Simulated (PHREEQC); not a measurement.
Part of a PHREEQC output (ion-association model, wateq4f.dat) (species under 1e-09 mol/kgw left out):

```
Initial solution 1.

-----------------------------Solution composition------------------------------

	Elements           Molality       Moles

	B                 5.000e-03   5.000e-03
	C(4)              3.789e-04   3.789e-04  Equilibrium with CO2(g)
	F                 2.010e-02   2.010e-02
	N(-3)             5.050e-03   5.050e-03
	S(6)              1.000e-01   1.000e-01
	Si                5.400e-04   5.400e-04

----------------------------Description of solution----------------------------

                                       pH  =   1.011      Charge balance
                                       pe  =   4.000
                        Activity of water  =   0.996
                 Ionic strength (mol/kgw)  =   1.463e-01
                       Mass of water (kg)  =   1.000e+00
                 Total alkalinity (eq/kg)  =  -2.151e-01
                       Total CO2 (mol/kg)  =   3.789e-04
                       Temperature (°C)  =  20.00
                  Electrical balance (eq)  =  -1.079e-15
 Percent error, 100*(Cat-|An|)/(Cat+|An|)  =  -0.00
                               Iterations  =  17
                                  Total H  = 1.112446e+02
                                  Total O  = 5.591401e+01

----------------------------Distribution of species----------------------------

                                               Log       Log       Log    mole V
   Species          Molality    Activity  Molality  Activity     Gamma  cm³/mol

   H+              1.202e-01   9.750e-02    -0.920    -1.011    -0.091      0.00
   H2O             5.551e+01   9.960e-01     1.744    -0.002     0.000     18.05
B             5.000e-03
   BF4-            2.647e-03   1.886e-03    -2.577    -2.725    -0.147     (0)
   H3BO3           2.183e-03   2.258e-03    -2.661    -2.646     0.015     (0)
   BF3OH-          1.437e-04   1.024e-04    -3.843    -3.990    -0.147     (0)
   BF2(OH)2-       2.659e-05   1.894e-05    -4.575    -4.723    -0.147     (0)
   BF(OH)3-        5.488e-08   3.909e-08    -7.261    -7.408    -0.147     (0)
C(4)          3.789e-04
   CO2             3.789e-04   3.919e-04    -3.422    -3.407     0.015     (0)
   HCO3-           2.167e-09   1.661e-09    -8.664    -8.780    -0.115     (0)
F             2.010e-02
   HF              5.934e-03   6.137e-03    -2.227    -2.212     0.015     (0)
   BF4-            2.647e-03   1.886e-03    -2.577    -2.725    -0.147     (0)
   SiF6-2          4.670e-04   1.562e-04    -3.331    -3.806    -0.476     (0)
   BF3OH-          1.437e-04   1.024e-04    -3.843    -3.990    -0.147     (0)
   H2F2            1.134e-04   1.173e-04    -3.945    -3.931     0.015     (0)
   F-              6.253e-05   4.588e-05    -4.204    -4.338    -0.134     (0)
   BF2(OH)2-       2.659e-05   1.894e-05    -4.575    -4.723    -0.147     (0)
   HF2-            1.412e-06   1.036e-06    -5.850    -5.985    -0.134     (0)
   BF(OH)3-        5.488e-08   3.909e-08    -7.261    -7.408    -0.147     (0)
N(-3)         5.050e-03
   NH4+            4.635e-03   3.534e-03    -2.334    -2.452    -0.118     (0)
   NH4SO4-         4.153e-04   3.158e-04    -3.382    -3.501    -0.119     (0)
S(6)          1.000e-01
   HSO4-           7.856e-02   5.909e-02    -1.105    -1.228    -0.124     (0)
   SO4-2           2.102e-02   6.936e-03    -1.677    -2.159    -0.482     (0)
   NH4SO4-         4.153e-04   3.158e-04    -3.382    -3.501    -0.119     (0)
Si            5.400e-04
   SiF6-2          4.670e-04   1.562e-04    -3.331    -3.806    -0.476     (0)
   H4SiO4          7.295e-05   7.545e-05    -4.137    -4.122     0.015     (0)

------------------------------Saturation indices-------------------------------

  Phase               SI** log IAP   log K(293 K,   1 atm)

  Chalcedony       -0.51     -4.12   -3.61  SiO2
  CO2(g)           -2.00     -3.41   -1.41  CO2
  Cristobalite     -0.46     -4.12   -3.66  SiO2
  H2(g)           -10.02    -13.15   -3.13  H2
  H2O(g)           -1.64     -0.00    1.64  H2O
  NH3(g)          -12.71    -10.84    1.87  NH3
  O2(g)           -64.87    -67.72   -2.85  O2
  Quartz           -0.06     -4.12   -4.06  SiO2
  Silicagel        -1.05     -4.12   -3.07  SiO2
  SiO2(a)          -1.37     -4.12   -2.75  SiO2

**For a gas, SI = log10(fugacity). Fugacity = pressure * phi / 1 atm.
  For ideal gases, phi = 1.
```

Task: What share of the N does its main species hold, and what mean charge does dissolved N carry?

Result: NH4+ holds 92 % of the N; over all its species the charge per N is 0.84.

This is a speciation only: nothing precipitates in the calculation. Species that the database lacks are ignored. SiF6-2 is the database's only silicon fluoride. Real BF4- forms and hydrolyses slowly; the run takes it at equilibrium. Rows of some solids may be left out of the saturation table. The pe isn't typed and stays at its default of 4, so the indices of metals, sulfur and redox gases mean little.
